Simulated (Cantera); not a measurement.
An adiabatic, constant-volume homogeneous reactor starts with C₂H₄ : O₂ : N₂ = 1 : 1.36 : 5.13 (molar parts), equivalence ratio 2.2, at 1650 K and 4.93 atm. Integrator tolerance rtol = 1e-08.

Detailed kinetics in Cantera: GRI-Mech 3.0 (53 species, 325 reactions). GRI-Mech 3.0 was tuned for natural gas; its chemistry of ethylene as a main component is partial and can be far from experiment. Above 3000 K some thermodynamic fits are extrapolated.

### Question
What does this change do: C2H4 1 to 0.42 parts?

### Answer
```
quantity                                                              before                                    after
---------------------------------  -----------------------------------------  ---------------------------------------
time of steepest temperature rise                                    3.73 µs                                  4.42 µs
temperature at 3.00 s                                                 3150 K                                   3157 K
equilibrium temperature                                               3150 K                                   3157 K
x(C₂H₄) at 3.00 s                      <1e-12 (gas-phase equilibrium <1e-12)    <1e-12 (gas-phase equilibrium <1e-12)
x(O₂) at 3.00 s                      8.36e-5 (gas-phase equilibrium 8.36e-5)    0.0299 (gas-phase equilibrium 0.0299)
x(HCO) at 3.00 s                     4.26e-6 (gas-phase equilibrium 4.26e-6)  3.35e-7 (gas-phase equilibrium 3.35e-7)
x(NO) at 3.00 s                    0.000952 (gas-phase equilibrium 0.000952)    0.0203 (gas-phase equilibrium 0.0203)
x(CH₂CO) at 3.00 s                 7.76e-12 (gas-phase equilibrium 8.27e-12)    <1e-12 (gas-phase equilibrium <1e-12)
```
